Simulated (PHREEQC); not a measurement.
0.73 g of hydrous ferric oxide (600 m²/g; 0.2 weak and 0.005 strong sites per Fe, Dzombak-Morel constants, diffuse double layer) in 1 kg of water with 0.1 mol/kgw of an inert sodium salt and 0.52 mmol/kgw NaAsO2, at 25 °C; the pH is set by adding NaOH or the inert anion's acid. No oxygen is let in. The system is closed to CO2. Nothing may precipitate in this run.

Equilibrium calculation in PHREEQC: ion-association model, wateq4f.dat.

```json
[
 {"pH": "4", "As sorbed (%)": "96.0", "surface charge σ (C/m²)": "0.240", "surface potential ψ (mV)": "132"},
 {"pH": "4.38", "As sorbed (%)": "97.8", "surface charge σ (C/m²)": "…", "surface potential ψ (mV)": "…"},
 {"pH": "5.12", "As sorbed (%)": "99.0", "surface charge σ (C/m²)": "0.165", "surface potential ψ (mV)": "113"},
 {"pH": "5.5", "As sorbed (%)": "99.3", "surface charge σ (C/m²)": "0.134", "surface potential ψ (mV)": "102"},
 {"pH": "6.25", "As sorbed (%)": "99.5", "surface charge σ (C/m²)": "0.080", "surface potential ψ (mV)": "78"},
 {"pH": "6.62", "As sorbed (%)": "99.5", "surface charge σ (C/m²)": "0.059", "surface potential ψ (mV)": "64"},
 {"pH": "7.38", "As sorbed (%)": "99.5", "surface charge σ (C/m²)": "0.025", "surface potential ψ (mV)": "…"},
 {"pH": "7.75", "As sorbed (%)": "99.5", "surface charge σ (C/m²)": "0.012", "surface potential ψ (mV)": "16"},
 {"pH": "8.5", "As sorbed (%)": "99.4", "surface charge σ (C/m²)": "-0.013", "surface potential ψ (mV)": "-18"},
 {"pH": "8.88", "As sorbed (%)": "99.2", "surface charge σ (C/m²)": "-0.027", "surface potential ψ (mV)": "-34"},
 {"pH": "9.62", "As sorbed (%)": "97.7", "surface charge σ (C/m²)": "-0.060", "surface potential ψ (mV)": "…"},
 {"pH": "10", "As sorbed (%)": "94.9", "surface charge σ (C/m²)": "-0.083", "surface potential ψ (mV)": "-79"}
]
```

Question: Fill in the missing entries.

Answer: 
- 4.38, surface charge σ (C/m²): 0.220
- 4.38, surface potential ψ (mV): 127
- 7.38, surface potential ψ (mV): 32
- 9.62, surface potential ψ (mV): -65
